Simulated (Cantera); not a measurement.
Feed: 1 mol acetone, 0.053 mol NH3, at 7.50 Torr.

Cantera equilibrium calculation (NASA polynomials, part measured and part estimated; ideal gas, pure solids and liquids). Candidate condensed phases: C, C6H6, C7H8, C8H18, H2O; 169 gas species. Ions and electrons are included (thermal ionisation). The feed counts by its element totals alone. Kinetics and transport are ignored. All values below are at 3000 K.

Base state: H 0.624, CO 0.157, H2 0.156, C3 0.0312, C2H2 (acetylene) 0.00970, C2H 0.00667, C 0.00507, HCN 0.00317 (mole fractions); condensed: C(graphite).

**Question.** What changes in the equilibrium state with this change: NH3 from 0.053 to 0.021 mol?

**Answer.** 
```
species             before     after
----------------  --------  --------
H                    0.624     0.624
CO                   0.157     0.159
H2                   0.156     0.156
HCN                0.00317   0.00158
N2                 0.00161  0.000402
C3                  0.0312    0.0312
CN                 0.00131  0.000653
HNC               0.000598  0.000299
C4H2              0.000252  0.000253
C2H2 (acetylene)   0.00970   0.00973
CH2                1.12e-5   1.12e-5
C(graphite), mol      1.06      1.09
```
